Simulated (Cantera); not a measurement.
Standard-state values (1 bar) from the NASA 1993 polynomials, evaluated with Cantera. Values are per mole of reaction as written; species without (g) are pure solids or liquids, kept so even where they would boil at 1 bar. TiN, TiO: taken at fixed stoichiometry.

Ti3O5 ⇌ 2 TiO2 + TiO(g)

```json
[
 {"T (K)": "1375", "ΔH° (kJ)": "…", "ΔS° (J/K)": "…", "ΔG° (kJ)": "…", "log10 K": "…", "condensed phases": "Ti3O5(s), TiO2(rutile)"},
 {"T (K)": "1475", "ΔH° (kJ)": "584.5", "ΔS° (J/K)": "143.1", "ΔG° (kJ)": "373.4", "log10 K": "-13.22", "condensed phases": "Ti3O5(s), TiO2(rutile)"},
 {"T (K)": "1575", "ΔH° (kJ)": "580.2", "ΔS° (J/K)": "140.3", "ΔG° (kJ)": "359.2", "log10 K": "-11.91", "condensed phases": "Ti3O5(s), TiO2(rutile)"},
 {"T (K)": "1675", "ΔH° (kJ)": "575.5", "ΔS° (J/K)": "137.4", "ΔG° (kJ)": "345.3", "log10 K": "-10.77", "condensed phases": "Ti3O5(s), TiO2(rutile)"},
 {"T (K)": "1775", "ΔH° (kJ)": "…", "ΔS° (J/K)": "…", "ΔG° (kJ)": "…", "log10 K": "…", "condensed phases": "Ti3O5(s), TiO2(rutile)"},
 {"T (K)": "1875", "ΔH° (kJ)": "564.9", "ΔS° (J/K)": "131.5", "ΔG° (kJ)": "318.4", "log10 K": "-8.87", "condensed phases": "Ti3O5(s), TiO2(rutile)"},
 {"T (K)": "1975", "ΔH° (kJ)": "558.9", "ΔS° (J/K)": "128.4", "ΔG° (kJ)": "305.4", "log10 K": "-8.08", "condensed phases": "Ti3O5(s), TiO2(rutile)"},
 {"T (K)": "2075", "ΔH° (kJ)": "…", "ΔS° (J/K)": "…", "ΔG° (kJ)": "…", "log10 K": "…", "condensed phases": "Ti3O5(l), TiO2(rutile)"},
 {"T (K)": "2175", "ΔH° (kJ)": "…", "ΔS° (J/K)": "…", "ΔG° (kJ)": "…", "log10 K": "…", "condensed phases": "Ti3O5(l), TiO2(l)"}
]
```

Q: What belongs in the gaps?

A: 
- 1375, ΔH° (kJ): 588.3
- 1375, ΔS° (J/K): 145.8
- 1375, ΔG° (kJ): 387.8
- 1375, log10 K: -14.73
- 1775, ΔH° (kJ): 570.4
- 1775, ΔS° (J/K): 134.5
- 1775, ΔG° (kJ): 331.7
- 1775, log10 K: -9.76
- 2075, ΔH° (kJ): 380.9
- 2075, ΔS° (J/K): 41.5
- 2075, ΔG° (kJ): 294.8
- 2075, log10 K: -7.42
- 2175, ΔH° (kJ): 509.6
- 2175, ΔS° (J/K): 101.9
- 2175, ΔG° (kJ): 288.0
- 2175, log10 K: -6.92
